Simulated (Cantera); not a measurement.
# TiCl4 + N2 + H2 (titanium nitride, carbide and oxide coatings)

Charge: 1 mol TiCl4, 9.3 mol N2, 7.7 mol H2, held at 1123.15 K and 0.00280 bar.

Method: chemical equilibrium by Gibbs-energy minimisation in Cantera with the NASA 1993 tables (ideal gas, pure condensed phases). Candidate condensed phases: NH4Cl, Ti, TiCl2, TiCl3, TiCl4, TiN; 17 gas species. TiN: taken at fixed stoichiometry. Kinetics and transport are ignored.

```json
{
  "x(N2)": "0.476",
  "x(H2)": "0.310",
  "x(HCl)": "0.213",
  "x(TiCl4)": "0.000580",
  "x(TiCl3)": "0.000311",
  "n(TiN(s))": "0.984 mol",
  "gas_amount": "18.49 mol",
  "log10 activity of TiCl4(l) (absent)": "-7.83",
  "log10 activity of Ti(α) (absent)": "-9.33"
}
```
